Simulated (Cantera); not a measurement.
An adiabatic, constant-pressure homogeneous reactor starts with C2H4 : O2 : N2 = 1 : 3 : 11.3 (molar parts), at 1500 K and 330 Torr. Integrator tolerance rtol = 1e-08.

Computed with Cantera and GRI-Mech 3.0 (53 species, 325 reactions). GRI-Mech 3.0 was tuned for natural gas; its chemistry of ethylene as a main component is partial and can be far from experiment.

What does this change do: C2H4 1 to 1.3 parts?


| quantity | before | after |
|---|---|---|
| time of steepest temperature rise | 75.2 µs | 71.4 µs |
| temperature at 0.200 s | 2746 K | 2792 K |
| equilibrium temperature | 2746 K | 2792 K |
| x(C2H4) at 0.200 s | <1e-12 (gas-phase equilibrium <1e-12) | <1e-12 (gas-phase equilibrium <1e-12) |
| x(O2) at 0.200 s | 0.0268 (gas-phase equilibrium 0.0268) | 0.00960 (gas-phase equilibrium 0.00960) |
| x(H2O) at 0.200 s | 0.0915 (gas-phase equilibrium 0.0915) | 0.0988 (gas-phase equilibrium 0.0988) |
| x(NO) at 0.200 s | 0.0114 (gas-phase equilibrium 0.0114) | 0.00710 (gas-phase equilibrium 0.00710) |
| x(N2O) at 0.200 s | 3.95e-7 (gas-phase equilibrium 3.95e-7) | 2.40e-7 (gas-phase equilibrium 2.40e-7) |
| x(CH2CO) at 0.200 s | <1e-12 (gas-phase equilibrium <1e-12) | <1e-12 (gas-phase equilibrium <1e-12) |
